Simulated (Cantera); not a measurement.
Input: 1 mol SiF₄, a varied amount of CH₄, 340 mol H₂, at 60.0 mbar.

Equilibrium computed with Cantera from the NASA thermochemical tables; the gas is ideal and each condensed phase is pure. Candidate condensed phases: C, C₆H₆, C₇H₈, C₈H₁₈, Si, SiC; 113 gas species. The tables' values for SiF₂, SiF₃ are old estimates. The numbers say what is thermodynamically allowed, not how fast it happens.

### Question
What condenses at these points (T in K, n(CH₄) in mol): (1648, 0.31); (1848, 0.12); (2648, 0.12); (2448, 0.31); (1248, 0.096); (1248, 0.39)?

### Answer
| T (K) | n(CH₄) in mol | condensed phases | Si condensed (%) |
|---|---|---|---|
| 1648 | 0.31 | SiC | 30.4 |
| 1848 | 0.12 | SiC | 11.8 |
| 2648 | 0.12 | gas only | 0.0 |
| 2448 | 0.31 | gas only | 0.0 |
| 1248 | 0.096 | SiC | 3.4 |
| 1248 | 0.39 | C + SiC | 6.4 |
